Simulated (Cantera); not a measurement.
A freely propagating, adiabatic, planar premixed flame of C₂H₄ : O₂ : N₂ = 1 : 2.14 : 8.06 (molar parts), equivalence ratio 1.4, unburnt at 525 K and 1.01 bar; unity-Lewis-number transport, grid criteria slope 0.08 and curve 0.16, no radiation.

Cantera simulation using GRI-Mech 3.0 (53 species, 325 reactions); the numbers are that mechanism's predictions, not measurements. GRI-Mech 3.0 was tuned for natural gas; its chemistry of ethylene as a main component is partial and can be far from experiment. Unity Lewis numbers drop preferential diffusion, which matters most where H2 and H carry the flame. Burning velocities carry a grid error of a few per cent, more on coarse grids.

**Question.** Predict: laminar burning velocity; thermal thickness; peak x(C₂H); peak x(CO); peak x(CH₄).

**Answer.** 
```
Quantity                    Result
------------------------  --------
laminar burning velocity  141 cm/s
thermal thickness         0.253 mm
peak x(C₂H)                1.77e-5
peak x(CO)                   0.118
peak x(CH₄)                0.00124
```
